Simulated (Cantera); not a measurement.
Feed: 1 mol C₂H₂, a varied amount of O₂, 8.1 mol N₂, at 173 Torr.

Method: chemical equilibrium by Gibbs-energy minimisation in Cantera with the NASA 1993 tables (ideal gas, pure condensed phases). Candidate condensed phases: C, C₆H₆, C₇H₈, C₈H₁₈, H₂O; 136 gas species. Equilibrium is a limit: real reactors are often held back by kinetics, nucleation or transport.

Stable condensed phases, one row left out:

```
T in K \ n(O₂) in mol
          0.2 0.37 0.55 0.73  0.9  1.1  1.3
   1325     A    A    A    A    A    B    B
   1275     A    A    A    A    A    B    B
   1225     A    A    A    A    A    B    B
   1175     A    A    A    A    A    B    B
   1125     A    A    A    A    A    B    B
   1075     A    A    A    A    A    B    B
   1025     A    A    A    A    A    B    B
    975     A    A    A    A    A    B    B
    875     A    A    A    A    A    A    A
```

A: C; B: gas only.

Question: Give the row for 925 K.

Answer: 0.2: C; 0.37: C; 0.55: C; 0.73: C; 0.9: C; 1.1: C; 1.3: gas only.
